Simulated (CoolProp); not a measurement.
A single-stage vapour-compression cycle with the fluid: evaporating at 294.15 K (dew point), condensing at 356.15 K (bubble point), superheat 8 K, subcooling 0 K, compressor efficiency 0.85, no pressure losses. The same conditions are run with several fluids, on thermodynamics alone (safety and materials aside).

The numbers come from the reference Helmholtz-energy equation of state of each fluid (1-butene: Lemmon 2005; neopentane: Lemmon 2006; R142b: Lemmon 2006; cyclopentane: Gedanitz 2015; R21: Platzer 1990; R1336mzz(Z): McLinden 2020) in CoolProp. The equations of Platzer and Polt are older, rougher fits.

```json
[
 {"fluid": "1-butene", "cooling COP": "2.85", "pressure ratio": "4.84", "discharge temperature (K)": "…", "refrigerating effect (kJ/kg)": "224", "volumetric capacity (kJ/m³)": "1410"},
 {"fluid": "neopentane", "cooling COP": "2.62", "pressure ratio": "…", "discharge temperature (K)": "356.2", "refrigerating effect (kJ/kg)": "166", "volumetric capacity (kJ/m³)": "759"},
 {"fluid": "R142b", "cooling COP": "2.82", "pressure ratio": "…", "discharge temperature (K)": "369.4", "refrigerating effect (kJ/kg)": "125", "volumetric capacity (kJ/m³)": "1610"},
 {"fluid": "cyclopentane", "cooling COP": "3.29", "pressure ratio": "…", "discharge temperature (K)": "372.7", "refrigerating effect (kJ/kg)": "298", "volumetric capacity (kJ/m³)": "305"},
 {"fluid": "R21", "cooling COP": "3.21", "pressure ratio": "5.79", "discharge temperature (K)": "396.7", "refrigerating effect (kJ/kg)": "…", "volumetric capacity (kJ/m³)": "1150"},
 {"fluid": "R1336mzz(Z)", "cooling COP": "2.78", "pressure ratio": "…", "discharge temperature (K)": "356.1", "refrigerating effect (kJ/kg)": "97.8", "volumetric capacity (kJ/m³)": "414"}
]
```

Task: What belongs in the gaps?

Result: 
- 1-butene, discharge temperature (K): 365.6
- neopentane, pressure ratio: 5.22
- R142b, pressure ratio: 4.94
- cyclopentane, pressure ratio: 7.56
- R21, refrigerating effect (kJ/kg): 170
- R1336mzz(Z), pressure ratio: 7.41

The compression ends wet for: neopentane; R1336mzz(Z).
